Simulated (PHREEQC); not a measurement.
Part of a PHREEQC output (ion-association model, phreeqc.dat) (species under 1e-09 mol/kgw left out):

```
Initial solution 1.

-----------------------------Solution composition------------------------------

	Elements           Molality       Moles

	F                 1.512e-02   1.512e-02
	Na                1.200e-04   1.200e-04
	S(6)              4.800e-04   4.800e-04
	Si                1.700e-03   1.700e-03

----------------------------Description of solution----------------------------

                                       pH  =   2.353      Charge balance
                                       pe  =   4.000
    Specific Conductance (µS/cm,  25°C)  = 1677
                        Density (g/cm³)  =   0.99730
                               Volume (L)  =   1.00310
                        Activity of water  =   1.000
                 Ionic strength (mol/kgw)  =   6.948e-03
                       Mass of water (kg)  =   1.000e+00
                 Total alkalinity (eq/kg)  =  -1.596e-02
                       Temperature (°C)  =  25.00
                  Electrical balance (eq)  =  -1.106e-16
 Percent error, 100*(Cat-|An|)/(Cat+|An|)  =  -0.00
                               Iterations  =  12
                                  Total H  = 1.110218e+02
                                  Total O  = 5.550824e+01

----------------------------Distribution of species----------------------------

                                               Log       Log       Log    mole V
   Species          Molality    Activity  Molality  Activity     Gamma  cm³/mol

   H+              4.795e-03   4.432e-03    -2.319    -2.353    -0.034      0.00
   H2O             5.551e+01   9.998e-01     1.744    -0.000     0.000     18.07
F             1.512e-02
   HF              4.338e-03   4.344e-03    -2.363    -2.362     0.001     12.50
   SiF6-2          1.674e-03   1.186e-03    -2.776    -2.926    -0.150     42.77
   F-              7.146e-04   6.535e-04    -3.146    -3.185    -0.039     -1.27
   HF2-            1.190e-05   1.089e-05    -4.925    -4.963    -0.038     22.11
   NaF             4.125e-08   4.131e-08    -7.385    -7.384     0.001      7.26
Na            1.200e-04
   Na+             1.198e-04   1.099e-04    -3.922    -3.959    -0.038     -1.40
   NaSO4-          1.528e-07   1.403e-07    -6.816    -6.853    -0.037     14.18
   NaF             4.125e-08   4.131e-08    -7.385    -7.384     0.001      7.26
S(6)          4.800e-04
   SO4-2           3.599e-04   2.549e-04    -3.444    -3.594    -0.150     14.71
   HSO4-           1.199e-04   1.098e-04    -3.921    -3.959    -0.038     40.33
   NaSO4-          1.528e-07   1.403e-07    -6.816    -6.853    -0.037     14.18
Si            1.700e-03
   SiF6-2          1.674e-03   1.186e-03    -2.776    -2.926    -0.150     42.77
   H4SiO4          2.599e-05   2.604e-05    -4.585    -4.584     0.001     52.08

------------------------------Saturation indices-------------------------------

  Phase               SI** log IAP   log K(298 K,   1 atm)

  Chalcedony       -1.03     -4.58   -3.55  SiO2
  H2(g)           -12.76    -15.86   -3.10  H2
  H2O(g)           -1.50     -0.00    1.50  H2O
  O2(g)           -57.77    -60.67   -2.89  O2
  Quartz           -0.60     -4.58   -3.98  SiO2
  SiO2(a)          -1.87     -4.58   -2.71  SiO2

**For a gas, SI = log10(fugacity). Fugacity = pressure * phi / 1 atm.
  For ideal gases, phi = 1.
```

**Question.** What share of the F does its main species hold, and what mean charge does dissolved F carry?

**Answer.** SiF6-2 holds 66 % of the F; over all its species the charge per F is -0.27.

No solid was allowed to form. SiF6-2 is the database's only silicon fluoride. Rows of some solids may be left out of the saturation table. The pe isn't typed and stays at its default of 4, so the indices of metals, sulfur and redox gases mean little. The printed conductance leaves out ions that have no diffusion coefficient in the database.
